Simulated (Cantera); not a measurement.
Input: 1 mol C2F6, 0.38 mol H2, held at 2000 °C and 13.3 mbar.

These are equilibrium values from Cantera (NASA tables, ideal gas, pure condensed phases), not measurements of a reactor. Candidate condensed phases: C, C6H6, C7H8, C8H18; 95 gas species. The feed counts by its element totals alone. Gases not in the tables: C2F6 and larger saturated fluorocarbons. Rates play no part.

Base state: CF2 0.324, HF 0.252, CF4 0.214, F 0.194, CF3 0.0136, CF 0.00292, C2F2 1.20e-5 (mole fractions); condensed: C(graphite).

Question: What changes in the equilibrium state with this change: temperature from 2000 °C to 1775 °C?

Answer: 
```tsv
species	before	after
CF4	0.214	0.515
HF	0.252	0.337
CF2	0.324	0.102
F	0.194	0.0381
CF3	0.0136	0.00713
CF	0.00292	0.000223
C2F2	1.20e-5	1.11e-6
C(graphite), mol	0.331	0.592
```
